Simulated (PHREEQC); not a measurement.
PHREEQC input (ion-association model, wateq4f.dat):

```
SOLUTION_SPECIES
  PO4-3 + 3H+ = H3PO4  # constants of phreeqc.dat
    -log_k 21.721
    -delta_h -10.1 kJ
SOLUTION 1
  temp 55
  units mmol/kgw
  pH 7 charge
  P 22
  Na 22.46
  F 0.92
  As(5) 14
END
```

Output (species under 1e-12 mol/kgw left out):

```
Initial solution 1.

-----------------------------Solution composition------------------------------

	Elements           Molality       Moles

	As(5)             1.400e-02   1.400e-02
	F                 9.200e-04   9.200e-04
	Na                2.246e-02   2.246e-02
	P                 2.200e-02   2.200e-02

----------------------------Description of solution----------------------------

                                       pH  =   2.635      Charge balance
                                       pe  =   4.000
                        Activity of water  =   0.999
                 Ionic strength (mol/kgw)  =   2.511e-02
                       Mass of water (kg)  =   1.000e+00
                 Total alkalinity (eq/kg)  =  -1.446e-02
                       Temperature (°C)  =  55.00
                  Electrical balance (eq)  =   1.076e-16
 Percent error, 100*(Cat-|An|)/(Cat+|An|)  =   0.00
                               Iterations  =  10
                                  Total H  = 1.110989e+02
                                  Total O  = 5.565022e+01

----------------------------Distribution of species----------------------------

                                               Log       Log       Log    mole V
   Species          Molality    Activity  Molality  Activity     Gamma  cm³/mol

   H+              2.651e-03   2.320e-03    -2.577    -2.635    -0.058      0.00
   OH-             3.594e-11   3.043e-11   -10.444   -10.517    -0.072     (0)
   H2O             5.551e+01   9.989e-01     1.744    -0.000     0.000     18.28
As(5)         1.400e-02
   H2AsO4-         9.280e-03   7.902e-03    -2.032    -2.102    -0.070     (0)
   H3AsO4          4.719e-03   4.747e-03    -2.326    -2.324     0.003     (0)
   HAsO4-2         5.048e-07   2.654e-07    -6.297    -6.576    -0.279     (0)
F             9.200e-04
   HF              7.684e-04   7.728e-04    -3.114    -3.112     0.003     (0)
   F-              1.483e-04   1.255e-04    -3.829    -3.901    -0.072     (0)
   NaF             1.377e-06   1.385e-06    -5.861    -5.859     0.003     (0)
   HF2-            5.014e-07   4.246e-07    -6.300    -6.372    -0.072     (0)
   H2F2            4.943e-07   4.972e-07    -6.306    -6.303     0.003     (0)
Na            2.246e-02
   Na+             2.246e-02   1.917e-02    -1.649    -1.717    -0.069     (0)
   NaF             1.377e-06   1.385e-06    -5.861    -5.859     0.003     (0)
   NaHPO4-         1.827e-08   1.567e-08    -7.738    -7.805    -0.067     (0)
P             2.200e-02
   H2PO4-          1.568e-02   1.345e-02    -1.805    -1.871    -0.067     (0)
   H3PO4           6.321e-03   6.358e-03    -2.199    -2.197     0.003     (0)
   HPO4-2          7.823e-07   4.194e-07    -6.107    -6.377    -0.271     (0)
   NaHPO4-         1.827e-08   1.567e-08    -7.738    -7.805    -0.067     (0)

------------------------------Saturation indices-------------------------------

  Phase               SI** log IAP   log K(328 K,   1 atm)

  As2O5(cr)       -12.37     -4.65    7.72  As2O5
  H2(g)           -13.27    -16.54   -3.27  H2
  H2O(g)           -0.81     -0.00    0.80  H2O
  O2(g)           -47.46    -50.51   -3.05  O2

**For a gas, SI = log10(fugacity). Fugacity = pressure * phi / 1 atm.
  For ideal gases, phi = 1.
```

Precipitation was switched off in this run. Complexes and solids missing from the database can't appear. H3PO4, which wateq4f.dat lacks, is added to it with the constant of phreeqc.dat. Away from 25 °C the constants follow the database's enthalpies or fits; those with neither stay at their 25 °C values. Rows of some solids may be left out of the saturation table. The pe isn't typed and stays at its default of 4, so the indices of metals, sulfur and redox gases mean little. Solids whose constants lack an enthalpy keep their 25 °C log K in the table.
